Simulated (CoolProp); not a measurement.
A single-stage vapour-compression cycle with the fluid: evaporating at 262.15 K (dew point), condensing at 324.15 K (bubble point), superheat 2 K, subcooling 0 K, compressor efficiency 0.8, no pressure losses. The same conditions are run with several fluids, on thermodynamics alone (safety and materials aside).

Computed with CoolProp (reference Helmholtz-energy equation of state of each fluid (chlorine: Thol 2021; R1234ze(E): Thol 2016; n-pentane: Thol 2019; CH2F2 (R32): Tillner-Roth 1997; R410A: Lemmon 2003; R1336mzz(Z): McLinden 2020)). Blends and air are pseudo-pure fits.

| fluid | cooling COP | pressure ratio | discharge temperature (K) | refrigerating effect (kJ/kg) | volumetric capacity (kJ/m³) |
|---|---|---|---|---|---|
| chlorine | ? | 5.86 | 438.3 | 213 | 1820 |
| R1234ze(E) | 2.30 | 7.22 | ? | 107 | 831 |
| n-pentane | 2.58 | 11.4 | 327.4 | 253 | 121 |
| CH2F2 (R32) | 2.29 | 5.71 | 390.9 | 215 | 3260 |
| R410A | 2.12 | 5.68 | 363.0 | 132 | ? |
| R1336mzz(Z) | 2.46 | 13.1 | 324.1 | 111 | 118 |

Question: Complete the blanks.

Answer: 
- chlorine, cooling COP: 2.62
- R1234ze(E), discharge temperature (K): 332.2
- R410A, volumetric capacity (kJ/m³): 2760

The compression ends wet for: R1336mzz(Z).
